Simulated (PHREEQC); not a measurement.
Make-up at 62 °C: 0.00045 mol K2CO3, 9.3e-08 mol H4SiO4 and 0.00036 mol KH2PO4 per kg of water. Closed to the air; pH follows from the charge balance.

All values are PHREEQC results (ion-association model, wateq4f.dat), not measurements.

Question: Give the saturation index SI = log(IAP/K) of Chalcedony (SiO2), SiO2(a) (SiO2), Quartz (SiO2), before anything precipitates. Which could form?

Answer: Chalcedony -3.97; SiO2(a) -4.70; Quartz -3.65. All of them are undersaturated. (pH 8.83.)

H3PO4, which wateq4f.dat lacks, is added to it with the constant of phreeqc.dat. Away from 25 °C the constants follow the database's enthalpies or fits; those with neither stay at their 25 °C values.
